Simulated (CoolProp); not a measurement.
The fluid at 378.68 K and 0.661 MPa is throttled through a valve to 0.117 MPa with no heat exchange. The same conditions are run with several fluids, on thermodynamics alone (safety and materials aside).

Computed with CoolProp (reference Helmholtz-energy equation of state of each fluid (benzene: Thol 2012; tetradecamethylhexasiloxane (MD4M): Thol 2019; n-heptane: Span 2003; n-dodecane: Lemmon 2004; ethylbenzene: Zhou 2012)).

```csv
fluid,temperature change (K),final phase,final density (kg/m³)
benzene,(withheld),(withheld),(withheld)
tetradecamethylhexasiloxane (MD4M),+0.2,liquid,808
n-heptane,(withheld),(withheld),(withheld)
n-dodecane,+0.2,liquid,686
ethylbenzene,+0.2,liquid,790
```

### Question
Fill in the missing entries.

### Answer

- benzene, temperature change (K): -20.7
- benzene, final phase: two-phase, vapour fraction 0.105
- benzene, final density (kg/m³): 29.5
- n-heptane, temperature change (K): -2.2
- n-heptane, final phase: two-phase, vapour fraction 0.019
- n-heptane, final density (kg/m³): 156
